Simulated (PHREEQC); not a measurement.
TMAH is added in steps, without added water, to 1 kg of water holding 0.086 mmol/kgw PbCl2 and 0.11 mmol/kgw HBF4, at 65 °C. Oxygen alone is held at its pressure in air (log pO2 = -0.68). CO2 from the air is kept out. Only these solids could form: PbF2, Matlockite, Litharge, Cotunnite, Laurionite.

Base run: PHREEQC, ion-association model, wateq4f.dat. Each further column changes one thing. The table gives pH.

| TMAH added (mol) | base | HBF4 replaced by H3BO3 at the same molality | HBF4 from 0.00011 to 9.9e-05 mol/kgw | diluted 100-fold with water | no solid may form |
|---|---|---|---|---|---|
| 0 | 3.62 | 5.88 | 3.65 | 5.36 | 3.62 |
| 0.00025 | 4.05 | 8.71 | 4.15 | 9.30 | 4.05 |
| 0.0005833 | 8.24 | 9.43 | 8.54 | 9.67 | 8.24 |
| 0.0008333 | 9.11 | 9.66 | 9.22 | 9.82 | 9.22 |
| 0.001167 | 9.57 | 9.85 | 9.62 | 9.97 | 9.61 |
| 0.001417 | 9.75 | 9.96 | 9.78 | 10.05 | 9.78 |
| 0.00175 | 9.91 | 10.07 | 9.94 | 10.14 | 9.93 |
| 0.002 | 10.01 | 10.13 | 10.02 | 10.20 | 10.02 |

(CH3)4N+ isn't in the database: it is added as a free cation with an ion size of 4 Å. At this temperature some constants are extrapolated from 25 °C, and those without enthalpy data are left unchanged. Real BF4- forms and hydrolyses slowly; the run takes it at equilibrium. In at least one series the solution becomes supersaturated in solids that the run did not let form, among them Litharge. Solids allowed in the column 'HBF4 replaced by H3BO3 at the same molality': Litharge, Cotunnite, Laurionite.
